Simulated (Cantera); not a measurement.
# Reactions in the system Fe-H-S

Source: NASA polynomial tables (part measured, part estimated), evaluated in Cantera. Values are per mole of reaction as written; species without (g) are pure solids or liquids, kept so even where they would boil at 1 bar. FeS: taken at fixed stoichiometry.

FeS + H₂S(g) ⇌ FeS₂ + H₂(g)

| T (K) | ΔH° (kJ) | ΔS° (J/K) | ΔG° (kJ) | log10 K |
|---|---|---|---|---|
| 300 | -49.2 | -82.0 | -24.6 | 4.29 |
| 398 | -49.8 | -83.5 | -16.6 | 2.18 |
| 448 | -52.2 | -89.3 | -12.2 | 1.42 |
| 498 | -52.6 | -90.2 | -7.7 | 0.81 |
| 548 | -53.0 | -90.9 | -3.2 | 0.30 |
| 598 | -53.4 | -91.6 | 1.4 | -0.12 |
| 648 | -53.6 | -92.0 | 6.0 | -0.48 |
| 698 | -53.4 | -91.7 | 10.6 | -0.79 |
| 748 | -53.1 | -91.3 | 15.2 | -1.06 |
